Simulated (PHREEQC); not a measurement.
3.4 g of hydrous ferric oxide (600 m²/g; 0.2 weak and 0.005 strong sites per Fe, Dzombak-Morel constants, diffuse double layer) in 1 kg of water with 0.1 mol/kgw of an inert sodium salt and 0.018 mol ZnSO4 and 0.016 mol BaCl2, at 25 °C; the pH is set by adding NaOH or the inert anion's acid. Oxygen alone is held at its pressure in air (log pO2 = -0.68). No CO2 enters from the air. Nothing may precipitate in this run.

Model: ion-association model, wateq4f.dat, run in PHREEQC.

```csv
pH,S sorbed (%),Zn sorbed (%),Ba sorbed (%),surface charge σ (C/m²),surface potential ψ (mV)
3,17.4,0.0,0.0,0.074,60
3.5,17.4,0.0,0.0,0.074,60
4,…,…,0.1,…,59
4.5,17.1,0.8,0.1,0.072,59
5,…,1.6,0.0,0.070,58
5.5,14.7,5.9,0.0,…,56
6,12.3,18.6,0.0,0.071,59
6.5,10.7,28.0,0.0,0.084,67
7,9.9,31.4,0.0,0.102,76
7.5,9.0,32.9,0.0,0.122,84
8,7.7,33.8,0.0,0.143,92
8.5,6.2,33.9,0.0,0.156,96
9,4.1,32.2,0.0,0.144,92
```

Problem. Complete the blanks.

Solution. 
- 4, S sorbed (%): 17.3
- 4, Zn sorbed (%): 0.2
- 4, surface charge σ (C/m²): 0.073
- 5, S sorbed (%): 16.3
- 5.5, surface charge σ (C/m²): 0.067

Along this series the solution becomes supersaturated in solids that the run did not let form, among them Barite, Zincite(c), Zn4(OH)6SO4, Zn5(OH)8Cl2. The oxide is taken as insoluble; below pH 4 it would dissolve.
